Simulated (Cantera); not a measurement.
A Cantera script and its output.

```python
import numpy as np
import cantera as ct

gas = ct.Solution("gri30.yaml")
gas.TPX = 725, 1500000, {'C2H6': 1, 'O2': 3.8, 'N2': 14.3}
inlet = ct.Reservoir(gas, clone=True)
gas.equilibrate("HP")  # start burning
reactor = ct.IdealGasConstPressureReactor(gas, energy="on", clone=False)
exhaust = ct.Reservoir(gas, clone=True)
tau = [0.13, 0.063, 0.031, 0.015, 0.0075, 0.0037, 0.0018, 0.00088, 0.00043, 0.00021, 0.0001, 5.1e-05, 2.5e-05][0]
for a, b in ((inlet, reactor), (reactor, exhaust)):
    ct.MassFlowController(a, b, mdot=lambda t: reactor.mass / tau)
net = ct.ReactorNet([reactor])
show = ['C2H6', 'O2', 'H', 'C2H2', 'HCO', 'HCN', 'NO']

rows = []
print(f"{'tau/s':>10s}{'T/K':>9s}" + "".join(f"{s:>11s}" for s in show))
for tau in [0.13, 0.063, 0.031, 0.015, 0.0075, 0.0037, 0.0018, 0.00088, 0.00043, 0.00021, 0.0001, 5.1e-05, 2.5e-05]:
    net.initial_time = 0.0
    net.advance(30 * tau)
    before = gas.X
    net.advance(40 * tau)
    drift = np.max(np.abs(gas.X - before) / (gas.X + 1e-9))
    rows.append([gas.T, *gas[show].X, drift])
    print(f"{tau:10.3e}{gas.T:9.1f}" + "".join(f"{x:11.3e}" for x in gas[show].X))
```

Result:

```
     tau/s      T/K       C2H6         O2          H       C2H2        HCO        HCN         NO
 1.300e-01   2488.7  9.118e-09  1.541e-02  2.610e-04  4.185e-08  4.893e-09  3.792e-08  5.656e-03
 6.300e-02   2488.9  1.877e-08  1.551e-02  2.622e-04  8.579e-08  5.985e-09  7.530e-08  5.471e-03
 3.100e-02   2489.2  3.799e-08  1.568e-02  2.645e-04  1.723e-07  8.178e-09  1.427e-07  5.141e-03
 1.500e-02   2489.6  7.795e-08  1.598e-02  2.691e-04  3.488e-07  1.280e-08  2.600e-07  4.585e-03
 7.500e-03   2489.8  1.544e-07  1.641e-02  2.774e-04  6.764e-07  2.179e-08  4.279e-07  3.838e-03
 3.700e-03   2488.9  3.095e-07  1.698e-02  2.930e-04  1.312e-06  4.030e-08  6.514e-07  2.951e-03
 1.800e-03   2485.5  6.289e-07  1.767e-02  3.227e-04  2.533e-06  7.872e-08  9.164e-07  2.092e-03
 8.800e-04   2477.5  1.272e-06  1.851e-02  3.784e-04  4.734e-06  1.560e-07  1.201e-06  1.419e-03
 4.300e-04   2462.6  2.569e-06  1.961e-02  4.813e-04  8.455e-06  3.112e-07  1.499e-06  9.524e-04
 2.100e-04   2438.5  5.156e-06  2.111e-02  6.624e-04  1.419e-05  6.220e-07  1.804e-06  6.461e-04
 1.000e-04   2402.8  1.051e-05  2.319e-02  9.702e-04  2.260e-05  1.281e-06  2.142e-06  4.367e-04
 5.100e-05   2360.3  1.999e-05  2.566e-02  1.380e-03  3.287e-05  2.492e-06  2.528e-06  3.056e-04
 2.500e-05   2303.9  4.007e-05  2.910e-02  1.937e-03  4.822e-05  5.107e-06  3.131e-06  2.060e-04
```

Cantera simulation using GRI-Mech 3.0 (53 species, 325 reactions); the numbers are that mechanism's predictions, not measurements. The pressure lies above the range GRI-Mech 3.0 was tuned for (to about 10 atm).
